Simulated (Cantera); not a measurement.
Mixture: C₂H₄ : O₂ : N₂ = 1 : 2.73 : 10.3 (molar parts), at 3.70 bar, adiabatic and at constant pressure. Ignition delay is the time to a rise of 400 K.

Cantera simulation using GRI-Mech 3.0 (53 species, 325 reactions); the numbers are that mechanism's predictions, not measurements. GRI-Mech 3.0 was tuned for natural gas; its chemistry of ethylene as a main component is partial and can be far from experiment.

Problem. What does this change do: N2 10.3 to 15 parts?

Solution. 
```tsv
quantity	before	after
delay at 1148 K	2.82 ms	3.37 ms
delay at 1223 K	0.387 ms	0.443 ms
delay at 1298 K	73.8 µs	82.1 µs
delay at 1373 K	26.0 µs	30.7 µs
delay at 1448 K	14.1 µs	17.3 µs
delay at 1523 K	9.22 µs	11.5 µs
delay at 1598 K	6.60 µs	8.35 µs
apparent activation energy between 1448 and 1598 K	98 kJ/mol	93 kJ/mol
```
